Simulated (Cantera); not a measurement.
Charge: 1 mol SiC, 0.014 mol O2, a varied amount of N2, equilibrated at 1.33 mbar.

Method: chemical equilibrium by Gibbs-energy minimisation in Cantera with the NASA 1993 tables (ideal gas, pure condensed phases). Candidate condensed phases: C, Si, SiC, SiO2, Si2N2O, Si3N4; 34 gas species. The numbers say what is thermodynamically allowed, not how fast it happens.

What condenses at these points (T in K, n(N2) in mol): (1973, 520); (1823, 30); (1798, 30); (1998, 520); (1998, 94); (1998, 17)?


| T (K) | n(N2) in mol | condensed phases | Si condensed (%) |
|---|---|---|---|
| 1973 | 520 | C + SiC | 32.9 |
| 1823 | 30 | SiC | 97.7 |
| 1798 | 30 | SiC | 97.9 |
| 1998 | 520 | C | 0.0 |
| 1998 | 94 | C + SiC | 81.9 |
| 1998 | 17 | C + SiC | 96.7 |
